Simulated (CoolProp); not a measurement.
CHF3 (R23) at 298.15 K and 3.55 MPa is compressed adiabatically to 6.25 MPa with isentropic efficiency 0.6. Each further row changes one setting.

Values from CoolProp's reference Helmholtz-energy equation of state, Penoncello 2003.

| case | work (kJ/kg) | final temperature (K) | final density (kg/m³) |
|---|---|---|---|
| as stated | 22.4 | (withheld) | (withheld) |
| efficiency 1 | 13.4 | (withheld) | (withheld) |
| efficiency 0.65 | (withheld) | 339.2 | 240 |

What belongs in the gaps?


- as stated, final temperature (K): 340.4
- as stated, final density (kg/m³): 237
- efficiency 1, final temperature (K): 334.7
- efficiency 1, final density (kg/m³): 254
- efficiency 0.65, work (kJ/kg): 20.6
